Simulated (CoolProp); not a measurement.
The fluid at 293.15 K and 3.97 MPa (liquid) is heated at constant pressure to 344.4 K. The same conditions are run with several fluids, on thermodynamics alone (safety and materials aside).

Model: reference Helmholtz-energy equation of state of each fluid (c-C4F8 (RC318): Platzer 1990; 1-butene: Lemmon 2005; n-octane: Beckmüller 2019; tetradecamethylhexasiloxane (MD4M): Thol 2019; R227EA: Lemmon 2016), in CoolProp. The equations of Platzer and Polt are older, rougher fits.

**Question.** Rank c-C4F8 (RC318), 1-butene, n-octane, tetradecamethylhexasiloxane (MD4M), R227EA by heat (kJ/kg), highest first.

**Answer.** 1-butene (122), n-octane (118), tetradecamethylhexasiloxane (MD4M) (90.0), R227EA (62.5), c-C4F8 (RC318) (58.5)

```
fluid                               final density (kg/m³)
----------------------------------  ---------------------
c-C4F8 (RC318)                                       1330
1-butene                                              534
n-octane                                              665
tetradecamethylhexasiloxane (MD4M)                    849
R227EA                                               1200
```
